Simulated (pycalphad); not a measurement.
C-Si solution, phase liquid, at 2900 K; mixing quantities and activities refer to the pure elements in the same phase at that temperature, stable or not. Over part of the range this solution is metastable.

CALPHAD calculation (pycalphad, COST 507 light-alloy database (1999)), 1 atm. The data set is of 1999 and partly superseded.

```json
[
 {"x(Si)": "0.02", "ΔH mix (kJ/mol)": "0.50", "ΔG mix (kJ/mol)": "-2.22", "excess S (J/mol/K)": "0.13", "a(C)": "0.980", "a(Si)": "0.0266", "stable as one phase?": "no: CSI + graphite"},
 {"x(Si)": "0.05", "ΔH mix (kJ/mol)": "1.22", "ΔG mix (kJ/mol)": "-4.45", "excess S (J/mol/K)": "0.30", "a(C)": "0.951", "a(Si)": "0.0653", "stable as one phase?": "no: CSI + graphite"},
 {"x(Si)": "0.1", "ΔH mix (kJ/mol)": "2.31", "ΔG mix (kJ/mol)": "-7.20", "excess S (J/mol/K)": "0.57", "a(C)": "0.903", "a(Si)": "0.127", "stable as one phase?": "no: CSI + graphite"},
 {"x(Si)": "0.2", "ΔH mix (kJ/mol)": "4.10", "ΔG mix (kJ/mol)": "-10.92", "excess S (J/mol/K)": "1.02", "a(C)": "0.810", "a(Si)": "0.242", "stable as one phase?": "no: CSI + graphite"},
 {"x(Si)": "0.3", "ΔH mix (kJ/mol)": "5.39", "ΔG mix (kJ/mol)": "-13.23", "excess S (J/mol/K)": "1.34", "a(C)": "0.719", "a(Si)": "0.347", "stable as one phase?": "no: CSI + graphite"},
 {"x(Si)": "0.4", "ΔH mix (kJ/mol)": "6.15", "ΔG mix (kJ/mol)": "-14.51", "excess S (J/mol/K)": "1.53", "a(C)": "0.629", "a(Si)": "0.445", "stable as one phase?": "no: CSI + graphite"},
 {"x(Si)": "0.5", "ΔH mix (kJ/mol)": "6.41", "ΔG mix (kJ/mol)": "-14.93", "excess S (J/mol/K)": "1.60", "a(C)": "0.538", "a(Si)": "0.538", "stable as one phase?": "no: CSI"},
 {"x(Si)": "0.6", "ΔH mix (kJ/mol)": "6.15", "ΔG mix (kJ/mol)": "-14.51", "excess S (J/mol/K)": "1.53", "a(C)": "0.445", "a(Si)": "0.629", "stable as one phase?": "no: CSI + liquid"},
 {"x(Si)": "0.7", "ΔH mix (kJ/mol)": "5.39", "ΔG mix (kJ/mol)": "-13.23", "excess S (J/mol/K)": "1.34", "a(C)": "0.347", "a(Si)": "0.719", "stable as one phase?": "no: CSI + liquid"},
 {"x(Si)": "0.8", "ΔH mix (kJ/mol)": "4.10", "ΔG mix (kJ/mol)": "-10.92", "excess S (J/mol/K)": "1.02", "a(C)": "0.242", "a(Si)": "0.810", "stable as one phase?": "no: CSI + liquid"},
 {"x(Si)": "0.9", "ΔH mix (kJ/mol)": "2.31", "ΔG mix (kJ/mol)": "-7.20", "excess S (J/mol/K)": "0.57", "a(C)": "0.127", "a(Si)": "0.903", "stable as one phase?": "no: CSI + liquid"},
 {"x(Si)": "0.95", "ΔH mix (kJ/mol)": "1.22", "ΔG mix (kJ/mol)": "-4.45", "excess S (J/mol/K)": "0.30", "a(C)": "0.0653", "a(Si)": "0.951", "stable as one phase?": "yes"},
 {"x(Si)": "0.98", "ΔH mix (kJ/mol)": "0.50", "ΔG mix (kJ/mol)": "-2.22", "excess S (J/mol/K)": "0.13", "a(C)": "0.0266", "a(Si)": "0.980", "stable as one phase?": "yes"}
]
```
